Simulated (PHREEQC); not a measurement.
PHREEQC input (ion-association model, wateq4f.dat):

```
SOLUTION 1
  temp 20
  units mmol/kgw
  pH 7 charge
  As(5) 16
  Na 32.96
  S(6) 0.48
END
```

Output:

```
Initial solution 1.

-----------------------------Solution composition------------------------------

	Elements           Molality       Moles

	As(5)             1.600e-02   1.600e-02
	Na                3.296e-02   3.296e-02
	S(6)              4.800e-04   4.800e-04

----------------------------Description of solution----------------------------

                                       pH  =   9.078      Charge balance
                                       pe  =   4.000
                        Activity of water  =   0.999
                 Ionic strength (mol/kgw)  =   4.946e-02
                       Mass of water (kg)  =   1.000e+00
                 Total alkalinity (eq/kg)  =   1.600e-02
                       Temperature (°C)  =  20.00
                  Electrical balance (eq)  =   5.802e-12
 Percent error, 100*(Cat-|An|)/(Cat+|An|)  =   0.00
                               Iterations  =   7
                                  Total H  = 1.110285e+02
                                  Total O  = 5.557215e+01

----------------------------Distribution of species----------------------------

                                               Log       Log       Log    mole V
   Species          Molality    Activity  Molality  Activity     Gamma  cm³/mol

   OH-             9.980e-06   8.119e-06    -5.001    -5.090    -0.090     (0)
   H+              9.769e-10   8.355e-10    -9.010    -9.078    -0.068      0.00
   H2O             5.551e+01   9.992e-01     1.744    -0.000     0.000     18.05
As(5)         1.600e-02
   HAsO4-2         1.579e-02   7.251e-03    -1.802    -2.140    -0.338     (0)
   H2AsO4-         1.088e-04   8.953e-05    -3.964    -4.048    -0.085     (0)
   AsO4-3          9.878e-05   1.714e-05    -4.005    -4.766    -0.761     (0)
   H3AsO4          1.406e-11   1.422e-11   -10.852   -10.847     0.005     (0)
H(0)          1.028e-29
   H2              5.140e-30   5.198e-30   -29.289   -29.284     0.005     (0)
Na            3.296e-02
   Na+             3.293e-02   2.717e-02    -1.482    -1.566    -0.083     (0)
   NaSO4-          3.307e-05   2.746e-05    -4.481    -4.561    -0.081     (0)
O(0)          6.958e-36
   O2              3.479e-36   3.519e-36   -35.459   -35.454     0.005     (0)
S(6)          4.800e-04
   SO4-2           4.469e-04   2.082e-04    -3.350    -3.681    -0.332     (0)
   NaSO4-          3.307e-05   2.746e-05    -4.481    -4.561    -0.081     (0)
   HSO4-           1.847e-11   1.520e-11   -10.733   -10.818    -0.085     (0)

------------------------------Saturation indices-------------------------------

  Phase               SI** log IAP   log K(293 K,   1 atm)

  As2O5(cr)       -30.02    -21.69    8.32  As2O5
  H2(g)           -26.16    -29.28   -3.13  H2
  H2O(g)           -1.64     -0.00    1.64  H2O
  Mirabilite       -5.47     -6.82   -1.35  Na2SO4:10H2O
  O2(g)           -32.60    -35.45   -2.85  O2
  Thenardite       -6.64     -6.81   -0.17  Na2SO4

**For a gas, SI = log10(fugacity). Fugacity = pressure * phi / 1 atm.
  For ideal gases, phi = 1.
```

Precipitation was switched off in this run. Species that the database lacks are ignored. Rows of some solids may be left out of the saturation table. The pe isn't typed and stays at its default of 4, so the indices of metals, sulfur and redox gases mean little.
